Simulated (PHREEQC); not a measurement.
Part of a PHREEQC output (ion-association model, phreeqc.dat) (species under 1e-09 mol/kgw left out):

```
Initial solution 1.

-----------------------------Solution composition------------------------------

	Elements           Molality       Moles

	Cl                6.400e-05   6.400e-05
	F                 1.900e-03   1.900e-03
	Mg                3.200e-05   3.200e-05
	S(6)              1.500e-03   1.500e-03
	Zn                1.500e-03   1.500e-03

----------------------------Description of solution----------------------------

                                       pH  =   3.105      Charge balance
                                       pe  =   4.000
    Specific Conductance (µS/cm,  25°C)  = 636
                        Density (g/cm³)  =   0.99732
                               Volume (L)  =   1.00297
                        Activity of water  =   1.000
                 Ionic strength (mol/kgw)  =   6.043e-03
                       Mass of water (kg)  =   1.000e+00
                 Total alkalinity (eq/kg)  =  -1.900e-03
                       Temperature (°C)  =  25.00
                  Electrical balance (eq)  =  -1.816e-16
 Percent error, 100*(Cat-|An|)/(Cat+|An|)  =  -0.00
                               Iterations  =   7
                                  Total H  = 1.110143e+02
                                  Total O  = 5.551222e+01

----------------------------Distribution of species----------------------------

                                               Log       Log       Log    mole V
   Species          Molality    Activity  Molality  Activity     Gamma  cm³/mol

   H+              8.461e-04   7.856e-04    -3.073    -3.105    -0.032      0.00
   H2O             5.551e+01   9.999e-01     1.744    -0.000     0.000     18.07
Cl            6.400e-05
   Cl-             6.384e-05   5.874e-05    -4.195    -4.231    -0.036     18.12
   ZnCl+           1.605e-07   1.478e-07    -6.794    -6.830    -0.036    -13.88
F             1.900e-03
   HF              9.771e-04   9.784e-04    -3.010    -3.009     0.001     12.50
   F-              9.031e-04   8.305e-04    -3.044    -3.081    -0.036     -1.27
   ZnF+            1.191e-05   1.097e-05    -4.924    -4.960    -0.036     (0)
   HF2-            3.386e-06   3.118e-06    -5.470    -5.506    -0.036     22.10
   MgF+            1.162e-06   1.070e-06    -5.935    -5.970    -0.036    -10.54
Mg            3.200e-05
   Mg+2            2.679e-05   1.951e-05    -4.572    -4.710    -0.138    -21.68
   MgSO4           4.044e-06   4.049e-06    -5.393    -5.393     0.001      5.84
   MgF+            1.162e-06   1.070e-06    -5.935    -5.970    -0.036    -10.54
S(6)          1.500e-03
   SO4-2           1.225e-03   8.855e-04    -2.912    -3.053    -0.141     14.69
   ZnSO4           1.938e-04   1.940e-04    -3.713    -3.712     0.001     21.71
   HSO4-           7.345e-05   6.763e-05    -4.134    -4.170    -0.036     40.32
   MgSO4           4.044e-06   4.049e-06    -5.393    -5.393     0.001      5.84
   Zn(SO4)2-2      1.943e-06   1.397e-06    -5.711    -5.855    -0.143    -12.92
Zn            1.500e-03
   Zn+2            1.292e-03   9.348e-04    -2.889    -3.029    -0.141    -25.21
   ZnSO4           1.938e-04   1.940e-04    -3.713    -3.712     0.001     21.71
   ZnF+            1.191e-05   1.097e-05    -4.924    -4.960    -0.036     (0)
   Zn(SO4)2-2      1.943e-06   1.397e-06    -5.711    -5.855    -0.143    -12.92
   ZnCl+           1.605e-07   1.478e-07    -6.794    -6.830    -0.036    -13.88
   ZnOH+           1.417e-09   1.305e-09    -8.849    -8.885    -0.036     (0)

------------------------------Saturation indices-------------------------------

  Phase               SI** log IAP   log K(298 K,   1 atm)

  H2(g)           -14.26    -17.36   -3.10  H2
  H2O(g)           -1.50     -0.00    1.50  H2O
  O2(g)           -54.77    -57.66   -2.89  O2
  Zn(OH)2(e)       -8.32      3.18   11.50  Zn(OH)2

**For a gas, SI = log10(fugacity). Fugacity = pressure * phi / 1 atm.
  For ideal gases, phi = 1.
```

Q: What share of the S does its main species hold, and what mean charge does dissolved S carry?

A: SO4-2 holds 82 % of the S; over all its species the charge per S is -1.68.

Precipitation was switched off in this run. Rows of some solids may be left out of the saturation table. The pe isn't typed and stays at its default of 4, so the indices of metals, sulfur and redox gases mean little.
